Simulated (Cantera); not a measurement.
**Carbon deposition, reforming and gasification: C₂H₄ + O₂ + N₂**

Feed: 1 mol C₂H₄, 0.39 mol O₂, 42 mol N₂, held at 1150 °C and 27.0 Torr.

These are equilibrium values from Cantera (NASA tables, ideal gas, pure condensed phases), not measurements of a reactor. Candidate condensed phases: C, C₆H₆, C₇H₈, C₈H₁₈, H₂O; 136 gas species. Equilibrium is a limit: real reactors are often held back by kinetics, nucleation or transport.

- x(N₂): 0.938
- x(H₂): 0.0446
- x(CO): 0.0174
- x(HCN): 0.000122
- x(H): 7.41e-6
- x(HNC): 1.58e-6
- n(C(graphite)): 1.21 mol
- gas amount: 44.78 mol
